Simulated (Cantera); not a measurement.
Cantera run, input and output.

```python
import numpy as np
import cantera as ct

gas = ct.Solution("gri30.yaml")
gas.TP = 300, 100000
flame = ct.CounterflowDiffusionFlame(gas, width=0.02)
flame.fuel_inlet.X, flame.fuel_inlet.T = {'C2H6': 1}, 575
flame.oxidizer_inlet.X, flame.oxidizer_inlet.T = {'O2': 0.2, 'N2': 0.8}, 623
flame.set_refine_criteria(ratio=3, slope=0.12, curve=0.24, prune=0.03)
show = ['OH', 'H', 'NO', 'CO', 'C2H2']

rows = []
print(f"{'mdot':>8s}{'a_max':>10s}{'a_mean':>10s}{'Tmax/K':>9s}" + "".join(f"{s:>11s}" for s in show) + "   (peak mole fractions)")
for i, mdot in enumerate([0.25, 0.33, 0.43, 0.56, 0.73, 0.95, 1.2, 1.6, 2.1, 2.8]):  # kg/m2/s on the oxidiser side
    flame.oxidizer_inlet.mdot, flame.fuel_inlet.mdot = mdot, 0.89 * mdot
    flame.solve(loglevel=0, auto=(i == 0))
    if flame.T.max() < max(575, 623) + 100:
        print(f"{mdot:8.3g}  no burning solution found from the previous one")
        break
    dT = np.abs(np.gradient(flame.T, flame.grid))
    rows.append([flame.strain_rate("max"), flame.strain_rate("mean"), flame.T.max(),
                 *(flame.X[gas.species_index(s)].max() for s in show), max(dT[0], dT[-1]) / dT.max()])
    print(f"{mdot:8.3g}{rows[-1][0]:10.1f}{rows[-1][1]:10.1f}{rows[-1][2]:9.1f}" + "".join(f"{x:11.3e}" for x in rows[-1][3:-1]))
```

It prints:

```
    mdot     a_max    a_mean   Tmax/K         OH          H         NO         CO       C2H2   (peak mole fractions)
    0.25     225.7      40.2   2126.8  8.505e-03  4.975e-03  2.980e-04  6.555e-02  4.435e-02
    0.33     290.9      53.0   2109.2  8.495e-03  5.253e-03  2.817e-04  6.514e-02  4.286e-02
    0.43     370.5      69.1   2093.6  8.473e-03  5.527e-03  2.662e-04  6.487e-02  4.145e-02
    0.56     471.9      90.0   2079.1  8.443e-03  5.802e-03  2.502e-04  6.466e-02  4.004e-02
    0.73     601.7     117.3   2064.7  8.394e-03  6.075e-03  2.330e-04  6.454e-02  3.857e-02
    0.95     764.9     152.6   2049.0  8.291e-03  6.315e-03  2.136e-04  6.442e-02  3.698e-02
     1.2     946.4     192.8   2034.1  8.157e-03  6.501e-03  1.948e-04  6.441e-02  3.548e-02
     1.6    1227.9     257.0   2014.2  7.936e-03  6.690e-03  1.699e-04  6.459e-02  3.339e-02
     2.1    1568.5     337.4   1992.2  7.634e-03  6.792e-03  1.445e-04  6.504e-02  3.112e-02
     2.8    2033.7     449.8   1967.2  7.249e-03  6.822e-03  1.170e-04  6.590e-02  2.840e-02
```

Model: GRI-Mech 3.0 (53 species, 325 reactions), integrated in Cantera. GRI-Mech 3.0 has no aromatics or soot, which form on the fuel side of real flames. The maximum strain rate includes the flame's own expansion and is several times the mean.
